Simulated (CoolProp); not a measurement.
A single-stage vapour-compression cycle with the fluid: evaporating at 324.15 K (dew point), condensing at 364.15 K (bubble point), superheat 2 K, subcooling 8 K, compressor efficiency 0.75, no pressure losses. The same conditions are run with several fluids, on thermodynamics alone (safety and materials aside).

Model: reference Helmholtz-energy equation of state of each fluid (carbonyl sulfide: Lemmon 2006; R245fa: Akasaka 2015; chlorine: Thol 2021; CF3OCH3 (HFE-143m): Akasaka 2012; 1,2-dichloroethane: Thol 2015; R245ca: Zhou 2016), in CoolProp.

Problem. Rank carbonyl sulfide, R245fa, chlorine, CF3OCH3 (HFE-143m), 1,2-dichloroethane, R245ca by cooling COP, highest first.

Solution. 1,2-dichloroethane (5.72), R245ca (5.27), R245fa (5.16), chlorine (5.08), carbonyl sulfide (4.46), CF3OCH3 (HFE-143m) (4.42)

```tsv
fluid	pressure ratio	discharge temperature (K)	refrigerating effect (kJ/kg)	volumetric capacity (kJ/m³)
carbonyl sulfide	2.14	396.5	161	11000
R245fa	2.90	364.3	131	2550
chlorine	2.24	413.9	192	8840
CF3OCH3 (HFE-143m)	2.41	371.9	100	5610
1,2-dichloroethane	3.93	387.8	300	359
R245ca	3.02	364.1	144	1910
```

The compression ends wet for: R245ca.
